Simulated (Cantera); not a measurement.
Feed: 1 mol Si, 1.2 mol NH3, 8.4 mol CO, held at 0.133 bar.

Equilibrium computed with Cantera from the NASA thermochemical tables; the gas is ideal and each condensed phase is pure. Candidate condensed phases: C, C6H6, C7H8, C8H18, H2O, Si, SiC, SiO2, Si2N2O, Si3N4; 151 gas species. Mutual solubility and eutectic melting of coexisting phases are not modelled. The tables hold silica as quartz up to 1696 K and as liquid above; real silica turns to tridymite and cristobalite and melts near 1996 K. Rates play no part.

### Question
Which condensed phases are stable at each of these points (T (K)): 700, 800, 900, 1000, 1100, 1200, 1300, 1400, 1500, 1600, 1700, 1800, 1900, 2000?

### Answer
| T (K) | condensed phases | Si condensed (%) |
|---|---|---|
| 700 | C(graphite) + SiO2(α-quartz) | 100.0 |
| 800 | C(graphite) + SiO2(α-quartz) | 100.0 |
| 900 | C(graphite) + SiO2(β-quartz) | 100.0 |
| 1000 | C(graphite) + SiO2(β-quartz) | 100.0 |
| 1100 | C(graphite) + SiO2(β-quartz) | 100.0 |
| 1200 | C(graphite) + SiO2(β-quartz) | 100.0 |
| 1300 | C(graphite) + SiO2(β-quartz) | 100.0 |
| 1400 | C(graphite) + SiO2(β-quartz) | 100.0 |
| 1500 | C(graphite) + SiO2(β-quartz) | 99.9 |
| 1600 | C(graphite) + Si2N2O(s) | 98.3 |
| 1700 | SiC(s) + Si2N2O(s) | 92.2 |
| 1800 | SiC(s) + Si2N2O(s) | 56.0 |
| 1900 | SiC(s) | 49.8 |
| 2000 | SiC(s) | 49.6 |

From 700 K to 800 K the condensed part is C(graphite) + SiO2(α-quartz). From 900 K to 1500 K the condensed part is C(graphite) + SiO2(β-quartz). At 1600 K the condensed part is C(graphite) + Si2N2O(s). From 1700 K to 1800 K the condensed part is SiC(s) + Si2N2O(s). From 1900 K to 2000 K the condensed part is SiC(s).
